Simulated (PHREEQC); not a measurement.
PHREEQC input (ion-association model, phreeqc.dat):

```
SOLUTION 1
  temp 40
  units mmol/kgw
  pH 7 charge
END
USE solution 1
INCREMENTAL_REACTIONS true
KINETICS 1
  Quartz
    -formula SiO2
    -m0 0.65
    -parms 72 1
  -steps 70000 41000 65000 103000 163000 258000 410000 650000 1.03e+06 1.63e+06 2.58e+06 4.1e+06 6.5e+06 1.03e+07 1.63e+07 2.58e+07
  -cvode true
EQUILIBRIUM_PHASES 1
  CO2(g) -0.5 10
  O2(g) -0.68 10
SELECTED_OUTPUT 1
  -reset false
  -pH true
  -pe true
  -ionic_strength true
  -water true
  -kinetic_reactants Quartz
  -totals C Si C(-4) C(4)
  -molalities H+ H4SiO4 CO3-2 OH- O2 HCO3- CO2 (CO2)2 H3SiO4- H2SiO4-2
  -saturation_indices Quartz SiO2(a)
PRINT
  -reset false
END
```

Selected output (columns that matter, 10 of 16 rows; time (s) added in front):

```
time (s)	mu	Si	m_H4SiO4	m_OH-	si_Quartz	si_SiO2(a)	k_Quartz	dk_Quartz
70000	6.2012e-05	3.7819e-07	3.7819e-07	4.8102e-10	-2.6521	-3.8278	0.65	-3.7819e-07
176000	6.2012e-05	9.4928e-07	9.4928e-07	4.8102e-10	-2.2524	-3.4281	0.65	-3.4997e-07
279000	6.2012e-05	1.5024e-06	1.5024e-06	4.8102e-10	-2.053	-3.2288	0.65	-5.5311e-07
700000	6.2012e-05	3.7443e-06	3.7443e-06	4.8102e-10	-1.6564	-2.8322	0.65	-1.3703e-06
1.76e+06	6.2012e-05	9.2584e-06	9.2583e-06	4.8102e-10	-1.2632	-2.439	0.64999	-3.3592e-06
2.79e+06	6.2012e-05	1.4441e-05	1.4441e-05	4.8102e-10	-1.0702	-2.2459	0.64999	-5.1829e-06
7e+06	6.2012e-05	3.3946e-05	3.3946e-05	4.8102e-10	-0.699	-1.8747	0.64997	-1.1642e-05
1.76e+07	6.2012e-05	7.2895e-05	7.2894e-05	4.8102e-10	-0.3671	-1.5428	0.64993	-2.2308e-05
2.79e+07	6.2012e-05	0.00010002	0.00010002	4.8102e-10	-0.2297	-1.4055	0.6499	-2.7125e-05
7e+07	6.2012e-05	0.00015156	0.00015156	4.8101e-10	-0.0492	-1.2249	0.64985	-2.3274e-05
```

Species that the database lacks are ignored. At this temperature some constants are extrapolated from 25 °C, and those without enthalpy data are left unchanged.
